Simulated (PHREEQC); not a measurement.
Predominance of Ag at 25 °C: total Ag 0.0004 mol/kgw, F 0.00071, in an inert sodium salt; pH is set by adding NaOH or an inert acid, and the ionic strength runs from 0.014 to 0.15 mol/kgw over the map. No CO2 enters from the air. The second axis is pe, inside the stability field of water, with full redox equilibrium. Only these solids could form: Ag2O, AgMetal.  Each point names the form that holds most of the Ag.

Model: ion-association model, wateq4f.dat, run in PHREEQC.

**Question.** Which form predominates at each of these points? (1) pH 13, pe 5 (Eh 0.30 V); (2) pH 5, pe 8 (Eh 0.47 V); (3) pH 2, pe 15.5 (Eh 0.92 V); (4) pH 3, pe 14 (Eh 0.83 V).

**Answer.** (1) AgMetal (solid); (2) AgMetal (solid); (3) Ag+; (4) Ag+.

Phases and species missing from the database can't appear, and slow reactions may keep a real system off this map.
